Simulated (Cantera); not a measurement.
A Cantera script and what it prints.

```python
import numpy as np
import cantera as ct

gas_names = """
    O2 CO
""".split()
cond_names = """
    Ti(b) TiC(s) TiO(b) TiO2(ru) Ti2O3(b) Ti3O5(b) Ti4O7(s)
""".split()


# ... load() reads the species with a 1 bar reference pressure and builds the phases ...
species = {s.name: s for s in load("nasa_gas.yaml", gas_names) + load("nasa_condensed.yaml", cond_names)}
T = 1675
g = {n: (s.thermo.h(T) - T * s.thermo.s(T)) / (ct.gas_constant * T * np.log(10)) for n, s in species.items()}
valid = cond_names  # the entries whose range holds T


def stable(la, lb):
    # potentials (over RT ln 10) of the two non-metals from log10 p(O2) and log10 p(CO) in bar
    mu = {}
    mu["O"] = (g["O2"] + la) / 2
    mu["C"] = (g["CO"] + lb - 1 * mu["O"]) / 1
    cost = {}
    for n in valid:
        c = species[n].composition
        cost[n] = (g[n] - sum(c.get(e, 0) * m for e, m in mu.items())) / c["Ti"]
    return min(cost, key=cost.get)


results = []
for lb in [0, -0.6, -1.3, -1.9, -2.6, -3.2, -3.9, -4.5, -5.1, -5.8, -6.4, -7.1, -7.7, -8.4, -9]:
    row = [stable(la, lb) for la in [-15, -14.3, -13.6, -13, -12.3, -11.6, -10.9, -10.2, -9.5, -8.9, -8.2, -7.5, -6.8, -6.1, -5.5, -4.8, -4.1, -3.4, -2.7, -2, -1.4, -0.7, 0]]
    results.append(row)
    print(f"{lb:6.1f}  " + " ".join(f"{valid.index(n):x}" for n in row))
print("key: " + ", ".join(f"{i:x} {n}" for i, n in enumerate(valid)))
```

Output:

```
   0.0  5 5 5 6 6 3 3 3 3 3 3 3 3 3 3 3 3 3 3 3 3 3 3
  -0.6  5 5 5 6 6 3 3 3 3 3 3 3 3 3 3 3 3 3 3 3 3 3 3
  -1.3  5 5 5 6 6 3 3 3 3 3 3 3 3 3 3 3 3 3 3 3 3 3 3
  -1.9  5 5 5 6 6 3 3 3 3 3 3 3 3 3 3 3 3 3 3 3 3 3 3
  -2.6  5 5 5 6 6 3 3 3 3 3 3 3 3 3 3 3 3 3 3 3 3 3 3
  -3.2  5 5 5 6 6 3 3 3 3 3 3 3 3 3 3 3 3 3 3 3 3 3 3
  -3.9  5 5 5 6 6 3 3 3 3 3 3 3 3 3 3 3 3 3 3 3 3 3 3
  -4.5  5 5 5 6 6 3 3 3 3 3 3 3 3 3 3 3 3 3 3 3 3 3 3
  -5.1  5 5 5 6 6 3 3 3 3 3 3 3 3 3 3 3 3 3 3 3 3 3 3
  -5.8  5 5 5 6 6 3 3 3 3 3 3 3 3 3 3 3 3 3 3 3 3 3 3
  -6.4  5 5 5 6 6 3 3 3 3 3 3 3 3 3 3 3 3 3 3 3 3 3 3
  -7.1  5 5 5 6 6 3 3 3 3 3 3 3 3 3 3 3 3 3 3 3 3 3 3
  -7.7  5 5 5 6 6 3 3 3 3 3 3 3 3 3 3 3 3 3 3 3 3 3 3
  -8.4  5 5 5 6 6 3 3 3 3 3 3 3 3 3 3 3 3 3 3 3 3 3 3
  -9.0  5 5 5 6 6 3 3 3 3 3 3 3 3 3 3 3 3 3 3 3 3 3 3
key: 0 Ti(b), 1 TiC(s), 2 TiO(b), 3 TiO2(ru), 4 Ti2O3(b), 5 Ti3O5(b), 6 Ti4O7(s)
```

Source: NASA polynomial tables (part measured, part estimated), evaluated in Cantera. TiC, TiO: taken at fixed stoichiometry. Not in the tables: Magnéli phases beyond Ti4O7, TiC-TiO solid solutions. Part of the grid cannot be reached: there another gas would pass 10 bar, or a non-metal would condense.
